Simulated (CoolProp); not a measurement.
Properties of CF3OCH3 (HFE-143m) along the isobar 72 bar.

Values from CoolProp's reference Helmholtz-energy equation of state, Akasaka 2012.

```
T (°C)          phase  density (kg/m³)  cp (kJ/(kg K))
------  -------------  ---------------  --------------
-6.75          liquid             1213           1.351
12.45          liquid             1161           1.389
31.65          liquid             1107           1.434
50.85          liquid             1047           1.491
70.05          liquid            980.1           1.567
89.25          liquid            901.7           1.678
108.45  supercritical            804.0           1.863
127.65  supercritical            670.5           2.222
146.85  supercritical            497.3           2.385
```
